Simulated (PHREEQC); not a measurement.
Part of a PHREEQC output (ion-association model, phreeqc.dat) (species under 1e-09 mol/kgw left out):

```
Initial solution 1.

-----------------------------Solution composition------------------------------

	Elements           Molality       Moles

	Na                7.200e-03   7.200e-03
	P                 7.200e-03   7.200e-03
	S(6)              2.400e-02   2.400e-02

----------------------------Description of solution----------------------------

                                       pH  =   1.607      Charge balance
                                       pe  =   4.000
    Specific Conductance (µS/cm,  25°C)  = 11004
                        Density (g/cm³)  =   0.99923
                               Volume (L)  =   1.00399
                        Activity of water  =   0.999
                 Ionic strength (mol/kgw)  =   4.587e-02
                       Mass of water (kg)  =   1.000e+00
                 Total alkalinity (eq/kg)  =  -4.800e-02
                       Temperature (°C)  =  25.00
                  Electrical balance (eq)  =  -2.429e-17
 Percent error, 100*(Cat-|An|)/(Cat+|An|)  =  -0.00
                               Iterations  =  11
                                  Total H  = 1.110748e+02
                                  Total O  = 5.563102e+01

----------------------------Distribution of species----------------------------

                                               Log       Log       Log    mole V
   Species          Molality    Activity  Molality  Activity     Gamma  cm³/mol

   H+              2.880e-02   2.469e-02    -1.541    -1.607    -0.067      0.00
   H2O             5.551e+01   9.989e-01     1.744    -0.000     0.000     18.07
Na            7.200e-03
   Na+             7.033e-03   5.835e-03    -2.153    -2.234    -0.081     -1.22
   NaSO4-          1.666e-04   1.389e-04    -3.778    -3.857    -0.079     15.36
P             7.200e-03
   H3PO4           5.399e-03   5.456e-03    -2.268    -2.263     0.005     47.41
   H2PO4-          1.801e-03   1.501e-03    -2.744    -2.824    -0.079     33.43
   HPO4-2          7.944e-09   3.774e-09    -8.100    -8.423    -0.323      7.40
S(6)          2.400e-02
   HSO4-           1.380e-02   1.140e-02    -1.860    -1.943    -0.083     40.45
   SO4-2           1.004e-02   4.748e-03    -1.998    -2.324    -0.325     15.20
   NaSO4-          1.666e-04   1.389e-04    -3.778    -3.857    -0.079     15.36

------------------------------Saturation indices-------------------------------

  Phase               SI** log IAP   log K(298 K,   1 atm)

  H2(g)           -11.26    -14.36   -3.10  H2
  H2O(g)           -1.50     -0.00    1.50  H2O
  O2(g)           -60.76    -63.65   -2.89  O2

**For a gas, SI = log10(fugacity). Fugacity = pressure * phi / 1 atm.
  For ideal gases, phi = 1.
```

Q: What share of the P does its main species hold, and what mean charge does dissolved P carry?

A: H3PO4 holds 75 % of the P; over all its species the charge per P is -0.25.

This is a speciation only: nothing precipitates in the calculation. Rows of some solids may be left out of the saturation table. The pe isn't typed and stays at its default of 4, so the indices of metals, sulfur and redox gases mean little.
